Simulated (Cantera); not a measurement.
A Cantera script and its output.

```python
import numpy as np
import cantera as ct

gas = ct.Solution("gri30.yaml")
gas.TPX = 400, 1000000, {'C2H6': 1, 'O2': 2.92, 'N2': 9.04, 'H2': 0.13}
flame = ct.FreeFlame(gas, width=0.008)
flame.set_refine_criteria(ratio=3, slope=0.08, curve=0.16)
flame.transport_model = "mixture-averaged"
flame.solve(loglevel=0, auto=True)
z, T = flame.grid, flame.T
thick = (T[-1] - T[0]) / np.gradient(T, z).max()
show = ['C2H6', 'O2', 'H2O', 'CH2', 'CH3', 'CH4']
print(f"laminar burning velocity  {flame.velocity[0] * 100:.3f} cm/s")
print(f"burnt temperature         {T[-1]:.1f} K")
print(f"thermal thickness         {thick * 1e3:.4f} mm")
print(f"grid points               {len(z)}")
z0 = z[flame.heat_release_rate.argmax()]
print(f"{'z/mm':>9s}{'T/K':>9s}{'u/(m/s)':>9s}" + "".join(f"{s:>11s}" for s in show))
rows = []
for k in (-3, -2, -1.5, -1, -0.5, -0.25, 0, 0.25, 0.5, 1, 2, 4, 8):
    zz = z0 + k * thick
    rows.append([k * thick, np.interp(zz, z, T), np.interp(zz, z, flame.velocity),
                 *(np.interp(zz, z, flame.X[gas.species_index(s)]) for s in show)])
    print(f"{rows[-1][0] * 1e3:9.3f}{rows[-1][1]:9.1f}{rows[-1][2]:9.3f}" + "".join(f"{x:11.3e}" for x in rows[-1][3:]))
```

Result:

```
laminar burning velocity  51.521 cm/s
burnt temperature         2441.2 K
thermal thickness         0.0427 mm
grid points               155
     z/mm      T/K  u/(m/s)       C2H6         O2        H2O        CH2        CH3        CH4
   -0.128    400.2    0.516  7.631e-02  2.228e-01  4.385e-05  7.984e-26  7.254e-13  1.040e-06
   -0.085    402.8    0.520  7.613e-02  2.221e-01  4.606e-04  1.186e-21  1.040e-11  1.179e-05
   -0.064    415.3    0.539  7.573e-02  2.204e-01  2.311e-03  2.801e-19  1.044e-10  6.314e-05
   -0.043    515.7    0.676  7.297e-02  2.104e-01  1.517e-02  1.434e-15  1.262e-08  4.659e-04
   -0.021   1048.4    1.422  4.915e-02  1.557e-01  7.196e-02  7.132e-09  6.154e-05  2.715e-03
   -0.011   1533.7    2.137  1.926e-02  1.016e-01  1.190e-01  3.539e-06  1.310e-03  4.779e-03
    0.000   1972.4    2.801  1.055e-03  4.810e-02  1.599e-01  7.108e-05  2.167e-03  3.647e-03
    0.011   2190.6    3.114  4.171e-06  1.873e-02  1.790e-01  6.041e-05  5.804e-04  7.471e-04
    0.021   2270.4    3.215  2.204e-08  7.836e-03  1.845e-01  1.217e-05  9.002e-05  9.061e-05
    0.043   2333.2    3.285  7.433e-12  2.617e-03  1.865e-01  2.497e-07  1.862e-06  1.639e-06
    0.085   2384.9    3.347  1.158e-16  1.029e-03  1.889e-01  5.948e-10  5.036e-09  4.502e-09
    0.171   2419.3    3.390  7.595e-20  3.970e-04  1.914e-01  8.450e-13  8.869e-12  9.118e-12
    0.342   2435.9    3.410  1.373e-22  1.606e-04  1.928e-01  1.375e-13  1.893e-12  2.373e-12
```

Model: GRI-Mech 3.0 (53 species, 325 reactions), integrated in Cantera. Burning velocities carry a grid error of a few per cent, more on coarse grids.
